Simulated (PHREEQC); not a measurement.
Model water analysis in mg/kgw, 85 °C, pH 6.54, pe -0.3:

```csv
constituent,mg/kgw
Na,1690
K,225
Ca,107
Mg,369
Cl,2880
S(6) as SO4,1540
Alkalinity as HCO3,13.5
B,3.25
Fe(2),0.758
Li,0.109
Ba,2.75
```

Cl is adjusted to close the charge balance.
Valence states are taken as typed.

Computed with PHREEQC (ion-association model, wateq4f.dat).

```
quantity                    before   after
-------------------------  -------  ------
Mg+2 (mol/kgw)             0.00894  0.0253
SO4-2 (mol/kgw)            0.00785  0.0193
MgSO4 (mol/kgw)            0.00622  0.0203
SI of Gypsum (CaSO4:2H2O)    -1.00   -0.48
SI of Magnesite (MgCO3)      -1.15   -0.43
```

Problem. What was changed between the two runs?
A) all concentrations times 3 at the same typed pH
B) Fe(2) from 0.758 to 1.52 mg/kgw
C) K from 225 to 450 mg/kgw
D) temperature from 85 to 30 °C at the same typed pH

Solution. A, all concentrations times 3 at the same typed pH

Precipitation was switched off in this run. Some of these states are supersaturated (in Barite, for instance). Away from 25 °C the constants follow the database's enthalpies or fits; those with neither stay at their 25 °C values.
